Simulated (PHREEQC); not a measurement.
Part of a PHREEQC output (ion-association model, wateq4f.dat) (species under 1e-09 mol/kgw left out):

```
Initial solution 1.

-----------------------------Solution composition------------------------------

	Elements           Molality       Moles

	C(4)              2.700e-02   2.700e-02
	Cs                2.500e-03   2.500e-03
	K                 5.400e-02   5.400e-02

----------------------------Description of solution----------------------------

                                       pH  =  11.583      Charge balance
                                       pe  =   4.000
                        Activity of water  =   0.999
                 Ionic strength (mol/kgw)  =   8.267e-02
                       Mass of water (kg)  =   1.000e+00
                 Total alkalinity (eq/kg)  =   5.650e-02
                       Total CO2 (mol/kg)  =   2.700e-02
                       Temperature (°C)  =  20.00
                  Electrical balance (eq)  =  -1.634e-10
 Percent error, 100*(Cat-|An|)/(Cat+|An|)  =  -0.00
                               Iterations  =   8
                                  Total H  = 1.110166e+02
                                  Total O  = 5.559055e+01

----------------------------Distribution of species----------------------------

                                               Log       Log       Log    mole V
   Species          Molality    Activity  Molality  Activity     Gamma  cm³/mol

   OH-             3.335e-03   2.593e-03    -2.477    -2.586    -0.109     (0)
   H2O             5.551e+01   9.985e-01     1.744    -0.001     0.000     18.05
C(4)          2.700e-02
   CO3-2           2.617e-02   1.077e-02    -1.582    -1.968    -0.386     (0)
   HCO3-           8.348e-04   6.687e-04    -3.078    -3.175    -0.096     (0)
   CO2             4.139e-09   4.219e-09    -8.383    -8.375     0.008     (0)
Cs            2.500e-03
   Cs+             2.500e-03   1.984e-03    -2.602    -2.702    -0.100     (0)
K             5.400e-02
   K+              5.400e-02   4.210e-02    -1.268    -1.376    -0.108     (0)

------------------------------Saturation indices-------------------------------

  Phase               SI** log IAP   log K(293 K,   1 atm)

  CO2(g)           -6.97     -8.37   -1.41  CO2
  H2(g)           -31.17    -34.29   -3.13  H2
  H2O(g)           -1.64     -0.00    1.64  H2O
  O2(g)           -22.58    -25.44   -2.85  O2

**For a gas, SI = log10(fugacity). Fugacity = pressure * phi / 1 atm.
  For ideal gases, phi = 1.
```

Problem. What share of the C does its main species hold, and what mean charge does dissolved C carry?

Solution. CO3-2 holds 97 % of the C; over all its species the charge per C is -1.97.

No solid was allowed to form. Species that the database lacks are ignored. Rows of some solids may be left out of the saturation table. The pe isn't typed and stays at its default of 4, so the indices of metals, sulfur and redox gases mean little.
